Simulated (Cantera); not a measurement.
Charge: 1 mol Ti(NMe2)4, 2.4 mol O2, 7.1 mol H2O, at 1150 K and 6.50 mbar.

These are equilibrium values from Cantera (NASA tables, ideal gas, pure condensed phases), not measurements of a reactor. Candidate condensed phases: C, C6H6, C7H8, C8H18, H2O, Ti, TiC, TiN, TiO, TiO2, Ti2O3, Ti3O5, Ti4O7; 139 gas species. The feed counts by its element totals alone. Equilibrium is a limit: real reactors are often held back by kinetics, nucleation or transport.

Base state: H2 0.608, CO 0.258, N2 0.0687, H2O 0.0481, CO2 0.0172 (mole fractions); condensed: TiO2(rutile).

Question: What changes in the equilibrium state with this change: H2O from 7.1 to 0.64 mol?

Answer: 
```
species             before    after
-----------------  -------  -------
H2                   0.608    0.648
CO                   0.258    0.273
N2                  0.0687   0.0788
H2O                 0.0481  5.39e-5
CO2                 0.0172  1.91e-5
CH4                5.59e-8  6.39e-5
TiO2(rutile), mol     1.00        0
C(graphite), mol         0     2.68
TiN(s), mol              0    0.928
Ti3O5(s), mol            0   0.0240
```
Mutual solubility and eutectic melting of coexisting phases are not modelled. TiN: taken at fixed stoichiometry.

Question: What changes in the equilibrium state with this change: temperature from 1150 K to 2050 K?

Answer: 
```csv
species,before,after
H2,0.608,0.572
CO,0.258,0.265
N2,0.0687,0.0680
H,7.22e-7,0.0213
H2O,0.0481,0.0663
CO2,0.0172,0.00646
TiO2,<1e-9,5.22e-5
OH,<1e-9,0.000270
"TiO2(rutile), mol",1.00,0
"Ti4O7(l), mol",0,0.250
```
Condensed phases not in the tables: Magnéli phases beyond Ti4O7.
